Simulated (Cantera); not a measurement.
A closed system holds: 1 mol Si2H6, a varied amount of CO2, at 38.0 Pa.

Method: chemical equilibrium by Gibbs-energy minimisation in Cantera with the NASA 1993 tables (ideal gas, pure condensed phases). Candidate condensed phases: C, C6H6, C7H8, C8H18, H2O, Si, SiC, SiO2; 123 gas species. The feed counts by its element totals alone. Mutual solubility and eutectic melting of coexisting phases are not modelled. The tables hold silica as quartz up to 1696 K and as liquid above; real silica turns to tridymite and cristobalite and melts near 1996 K. Rates play no part.

Stable condensed phases, one row left out:

```
T in K \ n(CO2) in mol
         0.38 0.49 0.64 0.83  1.1  1.4  1.8  2.4  3.1  4.1  5.3  6.9    9
   1423     A    A    A    B    B    B    B    B    B    C    C    C    C
   1373     D    D    D    D    B    B    B    B    B    C    C    C    C
   1323     D    D    D    D    B    B    B    B    B    C    C    C    C
   1273     D    D    D    D    B    B    B    B    B    C    C    C    C
   1223     D    D    D    D    B    B    E    E    F    C    C    C    C
   1173     D    D    D    D    B    E    E    F    F    C    C    C    C
   1073     D    D    D    D    E    E    E    F    F    C    C    C    C
   1023     D    D    D    D    E    E    E    F    F    C    C    C    C
    973     D    D    D    D    E    E    E    F    F    C    C    C    C
```

A: Si + SiC; B: SiC + SiO2; C: SiO2; D: Si + SiC + SiO2; E: C + SiC + SiO2; F: C + SiO2.

Problem. Give the row for 1123 K.

Solution. 0.38: Si + SiC + SiO2; 0.49: Si + SiC + SiO2; 0.64: Si + SiC + SiO2; 0.83: Si + SiC + SiO2; 1.1: C + SiC + SiO2; 1.4: C + SiC + SiO2; 1.8: C + SiC + SiO2; 2.4: C + SiO2; 3.1: C + SiO2; 4.1: SiO2; 5.3: SiO2; 6.9: SiO2; 9: SiO2.
